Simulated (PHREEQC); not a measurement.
PHREEQC input (ion-association model, phreeqc.dat):

```
SOLUTION 1
  temp 25
  units mmol/kgw
  pH 7 charge
  K 1.6
  Si 0.43
END
```

Output:

```
Initial solution 1.

-----------------------------Solution composition------------------------------

	Elements           Molality       Moles

	K                 1.600e-03   1.600e-03
	Si                4.300e-04   4.300e-04

----------------------------Description of solution----------------------------

                                       pH  =  11.051      Charge balance
                                       pe  =   4.000
    Specific Conductance (µS/cm,  25°C)  = 342
                        Density (g/cm³)  =   0.99714
                               Volume (L)  =   1.00299
                        Activity of water  =   1.000
                 Ionic strength (mol/kgw)  =   1.604e-03
                       Mass of water (kg)  =   1.000e+00
                 Total alkalinity (eq/kg)  =   1.600e-03
                       Temperature (°C)  =  25.00
                  Electrical balance (eq)  =  -7.749e-14
 Percent error, 100*(Cat-|An|)/(Cat+|An|)  =  -0.00
                               Iterations  =   9
                                  Total H  = 1.110149e+02
                                  Total O  = 5.550913e+01

----------------------------Distribution of species----------------------------

                                               Log       Log       Log    mole V
   Species          Molality    Activity  Molality  Activity     Gamma  cm³/mol

   OH-             1.190e-03   1.137e-03    -2.925    -2.944    -0.020     -4.10
   H+              9.280e-12   8.898e-12   -11.032   -11.051    -0.018      0.00
   H2O             5.551e+01   9.999e-01     1.744    -0.000     0.000     18.07
H(0)          1.121e-33
   H2              5.603e-34   5.605e-34   -33.252   -33.251     0.000     28.61
K             1.600e-03
   K+              1.600e-03   1.530e-03    -2.796    -2.815    -0.020      9.02
O(0)          2.652e-26
   O2              1.326e-26   1.327e-26   -25.877   -25.877     0.000     30.40
Si            4.300e-04
   H3SiO4-         4.032e-04   3.856e-04    -3.394    -3.414    -0.019     27.98
   H4SiO4          2.326e-05   2.327e-05    -4.633    -4.633     0.000     52.08
   H2SiO4-2        3.514e-06   2.948e-06    -5.454    -5.530    -0.076     (0)

------------------------------Saturation indices-------------------------------

  Phase               SI** log IAP   log K(298 K,   1 atm)

  Chalcedony       -1.08     -4.63   -3.55  SiO2
  H2(g)           -30.15    -33.25   -3.10  H2
  H2O(g)           -1.50     -0.00    1.50  H2O
  O2(g)           -22.98    -25.88   -2.89  O2
  Quartz           -0.65     -4.63   -3.98  SiO2
  SiO2(a)          -1.92     -4.63   -2.71  SiO2

**For a gas, SI = log10(fugacity). Fugacity = pressure * phi / 1 atm.
  For ideal gases, phi = 1.
```

This is a speciation only: nothing precipitates in the calculation. Species that the database lacks are ignored. Rows of some solids may be left out of the saturation table. The pe isn't typed and stays at its default of 4, so the indices of metals, sulfur and redox gases mean little. The printed conductance leaves out ions that have no diffusion coefficient in the database.
